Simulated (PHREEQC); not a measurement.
Brine

Consider water at 25 °C with 3.2 mol/kgw KCl, 0.036 mol/kgw Na2B4O7 and 4.2 mol/kgw KBr. Closed to the air; pH follows from the charge balance.

All values are PHREEQC results (Pitzer model, pitzer.dat), not measurements.

**Question.** Give the saturation index SI = log(IAP/K) of Boric_acid,s (B(OH)3), KB5O8:4H2O (KB5O8:4H2O), NaBO2:4H2O (NaBO2:4H2O), before anything precipitates. Which could form?

**Answer.** Boric_acid,s -1.96; KB5O8:4H2O -3.98; NaBO2:4H2O -3.50. All of them are undersaturated. (pH 9.57.)

In brines, pH and single-ion activities rest on the MacInnes convention.
